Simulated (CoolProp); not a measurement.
The fluid at 293.15 K and 0.822 MPa is throttled through a valve to 0.429 MPa with no heat exchange. The same conditions are run with several fluids, on thermodynamics alone (safety and materials aside).

Values from CoolProp's reference Helmholtz-energy equation of state of each fluid (R143a: Lemmon and Jacobsen 2000; ethane: Bücker 2006; C2F6 (R116): Lemmon 2006; ethylene: Smukala 2000; CHF3 (R23): Penoncello 2003).

```csv
fluid,temperature change (K),final density (kg/m³)
R143a,?,?
ethane,?,5.58
C2F6 (R116),?,?
ethylene,?,5.15
CHF3 (R23),?,13.1
```

Complete the blanks.


- R143a, temperature change (K): -8.8
- R143a, final density (kg/m³): 16.8
- ethane, temperature change (K): -4.8
- C2F6 (R116), temperature change (K): -3.8
- C2F6 (R116), final density (kg/m³): 25.9
- ethylene, temperature change (K): -4.3
- CHF3 (R23), temperature change (K): -5.5
